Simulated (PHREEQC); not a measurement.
PHREEQC input (ion-association model, wateq4f.dat):

```
SOLUTION 1
  temp 25
  units mmol/kgw
  pH 7 charge
  F 19.8
  N(-3) 1.9
  Si 0.17
  C(4) 1 CO2(g) -3.4
END
```

Output (species under 1e-12 mol/kgw left out):

```
Initial solution 1.

-----------------------------Solution composition------------------------------

	Elements           Molality       Moles

	C(4)              1.354e-05   1.354e-05  Equilibrium with CO2(g)
	F                 1.980e-02   1.980e-02
	N(-3)             1.900e-03   1.900e-03
	Si                1.700e-04   1.700e-04

----------------------------Description of solution----------------------------

                                       pH  =   2.612      Charge balance
                                       pe  =   4.000
                        Activity of water  =   1.000
                 Ionic strength (mol/kgw)  =   4.680e-03
                       Mass of water (kg)  =   1.000e+00
                 Total alkalinity (eq/kg)  =  -1.790e-02
                       Total CO2 (mol/kg)  =   1.354e-05
                       Temperature (°C)  =  25.00
                  Electrical balance (eq)  =  -1.986e-15
 Percent error, 100*(Cat-|An|)/(Cat+|An|)  =  -0.00
                               Iterations  =  12
                                  Total H  = 1.110373e+02
                                  Total O  = 5.550624e+01

----------------------------Distribution of species----------------------------

                                               Log       Log       Log    mole V
   Species          Molality    Activity  Molality  Activity     Gamma  cm³/mol

   H+              2.610e-03   2.441e-03    -2.583    -2.612    -0.029      0.00
   OH-             4.416e-12   4.099e-12   -11.355   -11.387    -0.032     (0)
   H2O             5.551e+01   9.996e-01     1.744    -0.000     0.000     18.07
C(4)          1.354e-05
   CO2             1.354e-05   1.355e-05    -4.868    -4.868     0.000     (0)
   HCO3-           2.652e-09   2.468e-09    -8.576    -8.608    -0.031     (0)
F             1.980e-02
   HF              1.346e-02   1.347e-02    -1.871    -1.870     0.000     (0)
   F-              3.965e-03   3.680e-03    -2.402    -2.434    -0.032     (0)
   H2F2            4.726e-04   4.731e-04    -3.325    -3.325     0.000     (0)
   HF2-            2.050e-04   1.903e-04    -3.688    -3.721    -0.032     (0)
   SiF6-2          1.700e-04   1.273e-04    -3.770    -3.895    -0.125     (0)
N(-3)         1.900e-03
   NH4+            1.900e-03   1.765e-03    -2.721    -2.753    -0.032     (0)
   NH3             4.121e-10   4.121e-10    -9.385    -9.385     0.000     (0)
Si            1.700e-04
   SiF6-2          1.700e-04   1.273e-04    -3.770    -3.895    -0.125     (0)
   H4SiO4          9.508e-10   9.518e-10    -9.022    -9.021     0.000     (0)

------------------------------Saturation indices-------------------------------

  Phase               SI** log IAP   log K(298 K,   1 atm)

  Chalcedony       -5.47     -9.02   -3.55  SiO2
  CO2(g)           -3.40     -4.87   -1.47  CO2
  Cristobalite     -5.43     -9.02   -3.59  SiO2
  H2(g)           -13.22    -16.37   -3.15  H2
  H2O(g)           -1.51     -0.00    1.51  H2O
  NH3(g)          -11.16     -9.39    1.77  NH3
  O2(g)           -56.74    -59.63   -2.89  O2
  Quartz           -5.04     -9.02   -3.98  SiO2
  Silicagel        -6.00     -9.02   -3.02  SiO2
  SiO2(a)          -6.31     -9.02   -2.71  SiO2

**For a gas, SI = log10(fugacity). Fugacity = pressure * phi / 1 atm.
  For ideal gases, phi = 1.
```

Precipitation was switched off in this run. SiF6-2 is the database's only silicon fluoride. Rows of some solids may be left out of the saturation table. The pe isn't typed and stays at its default of 4, so the indices of metals, sulfur and redox gases mean little.
